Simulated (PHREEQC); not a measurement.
Brine (model solution)

Consider water at 25 °C with 0.28 mol/kgw Na2CO3, 0.17 mol/kgw Na2SO4 and 0.00028 mol/kgw H4SiO4. Closed to the air; pH follows from the charge balance.

The numbers come from PHREEQC with the Pitzer model, pitzer.dat.

Problem. Give the saturation index SI = log(IAP/K) of Mirabilite (Na2SO4:10H2O), Nahcolite (NaHCO3), Thenardite (Na2SO4), Natron (Na2CO3:10H2O), before anything precipitates. Which could form?

Solution. Mirabilite -1.34; Nahcolite -2.56; Thenardite -2.20; Natron -1.45. All of them are undersaturated. (pH 11.43.)

In brines, pH and single-ion activities rest on the MacInnes convention.

A positive SI says that a solid can form, not how fast.
